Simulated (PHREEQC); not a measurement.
Model water analysis in mmol/kgw, 18 °C, pH 1.8, pe 9.2:

| constituent | mmol/kgw |
|---|---|
| Na | 84.3 |
| K | 4.21 |
| Ca | 11.7 |
| Mg | 3.85 |
| Cl | 19.6 |
| S(6) | 70.3 |
| Zn | 0.0119 |
| Pb | 0.138 |
| Fe(3) | 3.85 |
| Cu(2) | 3.56 |

Valence states are taken as typed.

All values are PHREEQC results (ion-association model, phreeqc.dat), not measurements.

### Question
Give the saturation index SI = log(IAP/K) of Hematite (Fe2O3), Halite (NaCl), Anglesite (PbSO4), Gypsum (CaSO4:2H2O), before anything precipitates. Which could form?

### Answer
Hematite +4.88; Halite -4.63; Anglesite +0.98; Gypsum -0.01. Supersaturated: Hematite, Anglesite. (pH 1.80.)
